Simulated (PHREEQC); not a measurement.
Part of a PHREEQC output (ion-association model, wateq4f.dat) (species under 1e-09 mol/kgw left out):

```
Initial solution 1.

-----------------------------Solution composition------------------------------

	Elements           Molality       Moles

	Fe(3)             1.300e-03   1.300e-03
	K                 1.522e-01   1.522e-01
	N(5)              3.900e-03   3.900e-03
	P                 1.500e-01   1.500e-01

----------------------------Description of solution----------------------------

                                       pH  =   4.611      Charge balance
                                       pe  =   4.000
                        Activity of water  =   0.995
                 Ionic strength (mol/kgw)  =   1.556e-01
                       Mass of water (kg)  =   1.000e+00
                 Total alkalinity (eq/kg)  =  -4.000e-04
                       Temperature (°C)  =  65.00
                  Electrical balance (eq)  =   3.510e-13
 Percent error, 100*(Cat-|An|)/(Cat+|An|)  =   0.00
                               Iterations  =  10
                                  Total H  = 1.113134e+02
                                  Total O  = 5.611949e+01

----------------------------Distribution of species----------------------------

                                               Log       Log       Log    mole V
   Species          Molality    Activity  Molality  Activity     Gamma  cm³/mol

   H+              3.076e-05   2.447e-05    -4.512    -4.611    -0.099      0.00
   OH-             6.893e-09   4.893e-09    -8.162    -8.310    -0.149     (0)
   H2O             5.551e+01   9.948e-01     1.744    -0.002     0.000     18.37
Fe(3)         1.300e-03
   Fe(OH)2+        7.499e-04   5.598e-04    -3.125    -3.252    -0.127     (0)
   FeH2PO4+2       4.982e-04   1.547e-04    -3.303    -3.811    -0.508     (0)
   FeOH+2          3.648e-05   1.091e-05    -4.438    -4.962    -0.524     (0)
   Fe(OH)3         1.316e-05   1.364e-05    -4.881    -4.865     0.016     (0)
   FeHPO4+         2.019e-06   1.510e-06    -5.695    -5.821    -0.126     (0)
   Fe2(OH)2+4      9.094e-08   7.464e-10    -7.041    -9.127    -2.086     (0)
   Fe+3            4.088e-08   5.213e-09    -7.388    -8.283    -0.894     (0)
   Fe3(OH)4+5      6.119e-09   3.370e-12    -8.213   -11.472    -3.259     (0)
   Fe(OH)4-        2.796e-09   2.087e-09    -8.554    -8.680    -0.127     (0)
K             1.522e-01
   K+              1.521e-01   1.086e-01    -0.818    -0.964    -0.146     (0)
   KHPO4-          9.665e-05   7.215e-05    -4.015    -4.142    -0.127     (0)
N(5)          3.900e-03
   NO3-            3.900e-03   2.724e-03    -2.409    -2.565    -0.156     (0)
P             1.500e-01
   H2PO4-          1.477e-01   1.102e-01    -0.831    -0.958    -0.127     (0)
   HPO4-2          1.140e-03   3.409e-04    -2.943    -3.467    -0.524     (0)
   H3PO4           5.834e-04   6.047e-04    -3.234    -3.218     0.016     (0)
   FeH2PO4+2       4.982e-04   1.547e-04    -3.303    -3.811    -0.508     (0)
   KHPO4-          9.665e-05   7.215e-05    -4.015    -4.142    -0.127     (0)
   FeHPO4+         2.019e-06   1.510e-06    -5.695    -5.821    -0.126     (0)

------------------------------Saturation indices-------------------------------

  Phase               SI** log IAP   log K(338 K,   1 atm)

  Fe(OH)3(a)        0.65      5.54    4.89  Fe(OH)3
  Goethite          7.80      5.55   -2.26  FeOOH
  H2(g)           -17.22    -20.53   -3.30  H2
  H2O(g)           -0.60     -0.00    0.60  H2O
  Hematite         17.78     11.10   -6.68  Fe2O3
  Maghemite         4.71     11.10    6.39  Fe2O3
  O2(g)           -36.87    -39.95   -3.08  O2
  Strengite         7.39    -19.18  -26.58  FePO4:2H2O

**For a gas, SI = log10(fugacity). Fugacity = pressure * phi / 1 atm.
  For ideal gases, phi = 1.
```

Q: What share of the Fe does its main species hold, and what mean charge does dissolved Fe carry?

A: Fe(OH)2+ holds 58 % of the Fe; over all its species the charge per Fe is 1.40.

No solid was allowed to form. Saturation is exceeded, for instance for Strengite, Hematite (slow to form); the values hold only as long as no solid forms. H3PO4, which wateq4f.dat lacks, is added to it with the constant of phreeqc.dat. Away from 25 °C the constants follow the database's enthalpies or fits; those with neither stay at their 25 °C values. Rows of some solids may be left out of the saturation table. The pe isn't typed and stays at its default of 4, so the indices of metals, sulfur and redox gases mean little. Solids whose constants lack an enthalpy keep their 25 °C log K in the table.
